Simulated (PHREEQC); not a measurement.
PHREEQC input (ion-association model, phreeqc.dat):

```
SOLUTION 1
  temp 25
  units mmol/kgw
  pH 7 charge
  C(4) 0.35
  Na 0.35
END
USE solution 1
INCREMENTAL_REACTIONS true
KINETICS 1
  Pyrite
    -m0 1.6
    -parms 1.9 0.67 0.5 -0.11
  -steps 20000 11700 18500 29400 46400 74000 117000 185000 294000 464000 740000 1.17e+06 1.85e+06 2.94e+06 4.64e+06 7.4e+06
  -cvode true
EQUILIBRIUM_PHASES 1
  Fe(OH)3(a) 0 0
  O2(g) -0.68 10
SELECTED_OUTPUT 1
  -reset false
  -pH true
  -pe true
  -ionic_strength true
  -water true
  -kinetic_reactants Pyrite
  -totals C Fe Na S C(-4) C(4) Fe(2) Fe(3) S(-2) S(6)
  -molalities H+ Na+ Fe+2 CO3-2 SO4-2 OH- O2 HCO3- CO2 (CO2)2
    HSO4- S-2 HS- H2S NaOH NaCO3- NaHCO3 NaSO4- FeOH+ Fe(OH)3-
    FeCO3 FeHCO3+ FeSO4 FeHSO4+ Fe(HS)2 Fe(HS)3- Fe+3 FeOH+2 Fe(OH)2+ Fe(OH)3
    Fe(OH)4- Fe(OH)2 Fe2(OH)2+4 Fe3(OH)4+5 FeSO4+ FeHSO4+2 Fe(SO4)2-
  -equilibrium_phases Fe(OH)3(a)
  -saturation_indices Pyrite
PRINT
  -reset false
END
```

Selected output (columns that matter, 16 of 16 rows; time (s) added in front):

```
time (s)	pH	mu	C	Fe	Na	S	m_H+	m_Na+	m_SO4-2	m_OH-	m_CO2	si_Pyrite	k_Pyrite	dk_Pyrite
20000	3.1398	0.0036505	0.00035	0.00067701	0.00035	0.001354	0.00076972	0.00034859	0.00105	1.4923e-11	0.00034977	-224.54	1.5993	-0.000677
31700	2.995	0.0049383	0.00035	0.0010154	0.00035	0.0020308	0.0010831	0.00034818	0.0014056	1.0799e-11	0.00034983	-223.96	1.599	-0.00033838
50200	2.8553	0.0066386	0.00035001	0.001531	0.00035001	0.0030619	0.0015074	0.00034767	0.0018788	7.9151e-12	0.00034988	-223.44	1.5985	-0.00051555
79600	2.7142	0.0089596	0.00035001	0.0023205	0.00035001	0.004641	0.0021061	0.00034703	0.0025248	5.794e-12	0.00034991	-222.96	1.5977	-0.00078951
126000	2.5711	0.012198	0.00035001	0.0035203	0.00035001	0.0070405	0.0029608	0.00034621	0.0034127	4.2286e-12	0.00034994	-222.49	1.5965	-0.0011997
200000	2.4253	0.016851	0.00035002	0.0053605	0.00035002	0.010721	0.0041929	0.00034517	0.0046479	3.0766e-12	0.00034997	-222.04	1.5946	-0.0018401
317000	2.2807	0.023529	0.00035003	0.0081564	0.00035003	0.016313	0.0059303	0.00034392	0.0063381	2.2508e-12	0.00034999	-221.61	1.5918	-0.0027956
502000	2.1391	0.03314	0.00035004	0.012403	0.00035004	0.024806	0.0083414	0.00034243	0.0086273	1.663e-12	0.00035001	-221.2	1.5876	-0.0042459
796000	2.0011	0.047079	0.00035006	0.018883	0.00035006	0.037766	0.011651	0.0003407	0.011719	1.2431e-12	0.00035004	-220.81	1.5811	-0.0064779
1.26e+06	1.8682	0.067271	0.00035009	0.028695	0.00035009	0.05739	0.016095	0.00033876	0.01586	9.4361e-13	0.00035007	-220.43	1.5713	-0.0098078
2e+06	1.7398	0.09707	0.00035014	0.043685	0.00035014	0.08737	0.022023	0.00033655	0.021492	7.2661e-13	0.00035012	-220.07	1.5563	-0.014981
3.17e+06	1.6177	0.14104	0.00035021	0.066328	0.00035021	0.13266	0.02972	0.00033405	0.02917	5.6962e-13	0.0003502	-219.72	1.5337	-0.02262
5.02e+06	1.5015	0.20624	0.00035032	0.10037	0.00035032	0.20074	0.039567	0.00033117	0.039775	4.5423e-13	0.0003503	-219.39	1.4997	-0.033993
7.96e+06	1.3895	0.30309	0.00035048	0.1514	0.00035048	0.3028	0.052165	0.00032777	0.054605	3.6662e-13	0.00035047	-219.07	1.4488	-0.050913
1.26e+07	1.279	0.44386	0.00035071	0.22635	0.00035071	0.4527	0.068452	0.0003237	0.075078	2.9724e-13	0.0003507	-218.75	1.3741	-0.074695
2e+07	1.1642	0.6446	0.00035106	0.33521	0.00035106	0.67042	0.090614	0.00031881	0.10293	2.3832e-13	0.00035105	-218.44	1.2658	-0.10831
```

Complexes and solids missing from the database can't appear.
